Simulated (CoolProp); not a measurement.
R1234ze(E) at 293.15 K and 0.0308 MPa flows at 0.094 m/s in a round tube of 50 mm bore and 1.5 µm roughness, fully developed (64/Re and Nu = 3.66 if laminar; Colebrook and Gnielinski if turbulent). Each further row changes one setting.

Model: reference Helmholtz-energy equation of state, Thol 2016, in CoolProp.

```
case                Reynolds number  Darcy friction factor  pressure drop (Pa/m)  heat-transfer coefficient (W/(m² K))  mass flow (kg/h)
------------------  ---------------  ---------------------  --------------------  ------------------------------------  ----------------
as stated                       562                  0.114                0.0146                                 0.983             0.965
velocity 0.188 m/s             1120                 0.0569                0.0292                                 0.983              1.93
diameter 100 mm                1120                 0.0569               0.00365                                 0.491              3.86
```

Viscosity comes from a separate model (Bell 2016), an estimate that may be off by 10 % or more. Thermal conductivity comes from a separate model (Perkins 2011).
